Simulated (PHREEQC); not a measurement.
Part of a PHREEQC output (ion-association model, phreeqc.dat) (species under 1e-09 mol/kgw left out):

```
Initial solution 1.

-----------------------------Solution composition------------------------------

	Elements           Molality       Moles

	Ca                1.352e-03   1.352e-03
	Cl                3.949e-02   3.949e-02
	Cu(2)             3.478e-05   3.478e-05
	K                 5.422e-03   5.422e-03
	Mg                8.555e-03   8.555e-03
	Mn(2)             9.192e-04   9.192e-04
	N(5)              1.919e-03   1.919e-03
	Na                5.916e-02   5.916e-02
	O(0)              2.113e-04   2.113e-04
	S(6)              3.529e-02   3.529e-02

----------------------------Description of solution----------------------------

                                       pH  =   3.060
                                       pe  =  11.000
    Specific Conductance (µS/cm,  27°C)  = 9346
                        Density (g/cm³)  =   1.00208
                               Volume (L)  =   1.00471
                        Activity of water  =   0.998
                 Ionic strength (mol/kgw)  =   1.189e-01
                       Mass of water (kg)  =   1.000e+00
                 Total alkalinity (eq/kg)  =  -2.132e-03
                       Temperature (°C)  =  27.00
                  Electrical balance (eq)  =  -2.355e-02
 Percent error, 100*(Cat-|An|)/(Cat+|An|)  = -13.62
                               Iterations  =   5
                                  Total H  = 1.110146e+02
                                  Total O  = 5.565334e+01

---------------------------------Redox couples---------------------------------

	Redox couple             pe  Eh (volts)

	O(-2)/O(0)          17.3049      1.0306

----------------------------Distribution of species----------------------------

                                               Log       Log       Log    mole V
   Species          Molality    Activity  Molality  Activity     Gamma  cm³/mol

   H+              1.065e-03   8.710e-04    -2.973    -3.060    -0.087      0.00
   H2O             5.551e+01   9.975e-01     1.744    -0.001     0.000     18.08
Ca            1.352e-03
   Ca+2            8.411e-04   3.119e-04    -3.075    -3.506    -0.431    -17.35
   CaSO4           5.072e-04   5.213e-04    -3.295    -3.283     0.012      7.57
   CaHSO4+         3.985e-06   3.072e-06    -5.400    -5.513    -0.113     (0)
Cl            3.949e-02
   Cl-             3.945e-02   2.972e-02    -1.404    -1.527    -0.123     18.42
   MnCl+           3.239e-05   2.499e-05    -4.490    -4.602    -0.113     -2.44
   CuCl+           8.790e-07   6.646e-07    -6.056    -6.177    -0.121      0.49
   MnCl2           3.155e-07   3.243e-07    -6.501    -6.489     0.012     83.51
   CuCl2           1.055e-08   1.084e-08    -7.977    -7.965     0.012     33.26
   MnCl3-          3.441e-09   2.655e-09    -8.463    -8.576    -0.113     43.88
Cu(2)         3.478e-05
   Cu+2            1.983e-05   7.538e-06    -4.703    -5.123    -0.420    -25.92
   CuSO4           1.406e-05   1.445e-05    -4.852    -4.840     0.012     13.33
   CuCl+           8.790e-07   6.646e-07    -6.056    -6.177    -0.121      0.49
   CuCl2           1.055e-08   1.084e-08    -7.977    -7.965     0.012     33.26
K             5.422e-03
   K+              5.091e-03   3.821e-03    -2.293    -2.418    -0.125      9.33
   KSO4-           3.312e-04   2.574e-04    -3.480    -3.589    -0.109     34.45
Mg            8.555e-03
   Mg+2            4.592e-03   1.783e-03    -2.338    -2.749    -0.411    -21.15
   MgSO4           3.963e-03   4.073e-03    -2.402    -2.390     0.012      5.91
Mn(2)         9.192e-04
   Mn+2            5.430e-04   2.064e-04    -3.265    -3.685    -0.420    -17.98
   MnSO4           3.435e-04   3.530e-04    -3.464    -3.452     0.012     21.68
   MnCl+           3.239e-05   2.499e-05    -4.490    -4.602    -0.113     -2.44
   MnCl2           3.155e-07   3.243e-07    -6.501    -6.489     0.012     83.51
   MnCl3-          3.441e-09   2.655e-09    -8.463    -8.576    -0.113     43.88
   Mn(NO3)2        1.599e-09   1.643e-09    -8.796    -8.784     0.012     40.52
N(5)          1.919e-03
   NO3-            1.919e-03   1.417e-03    -2.717    -2.849    -0.132     29.98
   Mn(NO3)2        1.599e-09   1.643e-09    -8.796    -8.784     0.012     40.52
Na            5.916e-02
   Na+             5.651e-02   4.377e-02    -1.248    -1.359    -0.111     -0.96
   NaSO4-          2.647e-03   2.057e-03    -2.577    -2.687    -0.109     16.53
O(0)          2.113e-04
   O2              1.056e-04   1.086e-04    -3.976    -3.964     0.012     30.55
S(6)          3.529e-02
   SO4-2           2.642e-02   9.260e-03    -1.578    -2.033    -0.455     15.96
   MgSO4           3.963e-03   4.073e-03    -2.402    -2.390     0.012      5.91
   NaSO4-          2.647e-03   2.057e-03    -2.577    -2.687    -0.109     16.53
   HSO4-           1.063e-03   8.194e-04    -2.974    -3.086    -0.113     40.69
   CaSO4           5.072e-04   5.213e-04    -3.295    -3.283     0.012      7.57
   MnSO4           3.435e-04   3.530e-04    -3.464    -3.452     0.012     21.68
   KSO4-           3.312e-04   2.574e-04    -3.480    -3.589    -0.109     34.45
   CuSO4           1.406e-05   1.445e-05    -4.852    -4.840     0.012     13.33
   CaHSO4+         3.985e-06   3.072e-06    -5.400    -5.513    -0.113     (0)

------------------------------Saturation indices-------------------------------

  Phase               SI** log IAP   log K(300 K,   1 atm)

  Gypsum           -0.96     -5.54   -4.58  CaSO4:2H2O
  H2(g)           -28.17    -31.28   -3.11  H2
  H2O(g)           -1.45     -0.00    1.45  H2O
  Halite           -4.46     -2.89    1.57  NaCl
  Hausmannite     -25.12     35.42   60.54  Mn3O4
  Manganite        -8.85     16.49   25.34  MnOOH
  O2(g)            -1.06     -3.96   -2.91  O2
  Pyrochroite     -12.77      2.43   15.20  Mn(OH)2
  Pyrolusite      -10.51     30.55   41.06  MnO2:H2O
  Sylvite          -4.85     -3.94    0.91  KCl

**For a gas, SI = log10(fugacity). Fugacity = pressure * phi / 1 atm.
  For ideal gases, phi = 1.
```

Question: What share of the Na does its main species hold, and what mean charge does dissolved Na carry?

Answer: Na+ holds 96 % of the Na; over all its species the charge per Na is 0.91.

Precipitation was switched off in this run. Complexes and solids missing from the database can't appear. Rows of some solids may be left out of the saturation table.
